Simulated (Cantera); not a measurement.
Cantera with NASA thermochemical tables; ideal gases at 1 bar, condensed phases pure. Values are per mole of reaction as written; species without (g) are pure solids or liquids, kept so even where they would boil at 1 bar.

Problem. Between 598 and 773 K, where is each reaction favourable under standard conditions?
- 4 HCl(g) + 3 Li(g) + N(g) → 3 LiCl + NH4Cl

Solution. 
- 4 HCl(g) + 3 Li(g) + N(g) → 3 LiCl + NH4Cl: ΔG° is -1503 kJ at 598 K and -1330 kJ at 773 K; it stays negative (K > 1). ΔH° is -2087 kJ and ΔS° -980 J/K at 773 K.
